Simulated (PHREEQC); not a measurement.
Make-up at 20 °C: 0.0064 mol/kgw H3AsO3, 0.009 mol/kgw HCl and 0.059 mol/kgw ZnSO4. Closed to the air; pH follows from the charge balance.

Equilibrium calculation in PHREEQC: ion-association model, wateq4f.dat.

Each row changes one thing in this solution. No solid was allowed to form.

```json
[
 {"case": "as made", "pH": "2.38", "ionic strength (mol/kgw)": "0.131", "Zn+2 (mol/kgw)": "0.0324", "ZnOH+ (mol/kgw)": "2.84e-9", "SI of Zincite(c) (ZnO)": "-8.56", "SI of Zn(OH)2-e (Zn(OH)2)": "-8.65"},
 {"case": "ZnSO4 replaced by ZnCl2 at the same molality", "pH": "2.14", "ionic strength (mol/kgw)": "0.175", "Zn+2 (mol/kgw)": "0.0539", "ZnOH+ (mol/kgw)": "2.53e-9", "SI of Zincite(c) (ZnO)": "-8.86", "SI of Zn(OH)2-e (Zn(OH)2)": "-8.95"},
 {"case": "HCl from 0.009 to 0.018 mol/kgw", "pH": "2.07", "ionic strength (mol/kgw)": "0.139", "Zn+2 (mol/kgw)": "0.0338", "ZnOH+ (mol/kgw)": "1.42e-9", "SI of Zincite(c) (ZnO)": "-9.18", "SI of Zn(OH)2-e (Zn(OH)2)": "-9.27"},
 {"case": "HCl from 0.009 to 0.0099 mol/kgw", "pH": "2.34", "ionic strength (mol/kgw)": "0.132", "Zn+2 (mol/kgw)": "0.0325", "ZnOH+ (mol/kgw)": "2.58e-9", "SI of Zincite(c) (ZnO)": "-8.65", "SI of Zn(OH)2-e (Zn(OH)2)": "-8.73"},
 {"case": "HCl left out", "pH": "5.57", "ionic strength (mol/kgw)": "0.123", "Zn+2 (mol/kgw)": "0.0308", "ZnOH+ (mol/kgw)": "4.19e-6", "SI of Zincite(c) (ZnO)": "-2.21", "SI of Zn(OH)2-e (Zn(OH)2)": "-2.29"},
 {"case": "H3AsO3 left out", "pH": "2.38", "ionic strength (mol/kgw)": "0.131", "Zn+2 (mol/kgw)": "0.0324", "ZnOH+ (mol/kgw)": "2.83e-9", "SI of Zincite(c) (ZnO)": "-8.56", "SI of Zn(OH)2-e (Zn(OH)2)": "-8.65"}
]
```
